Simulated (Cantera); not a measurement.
Source: NASA polynomial tables (part measured, part estimated), evaluated in Cantera. Values are per mole of reaction as written; species without (g) are pure solids or liquids, kept so even where they would boil at 1 bar. VO: taken at fixed stoichiometry.

### Question
Between 300 and 2348 K, where is each reaction favourable under standard conditions?
- 2 V2O3 + N2(g) = 4 VO + 2 NO(g)

### Answer
- 2 V2O3 + N2(g) = 4 VO + 2 NO(g): ΔG° is 836 kJ at 300 K and 428 kJ at 2348 K; it stays positive (K < 1). ΔH° is 858 kJ and ΔS° 183 J/K at 2348 K.
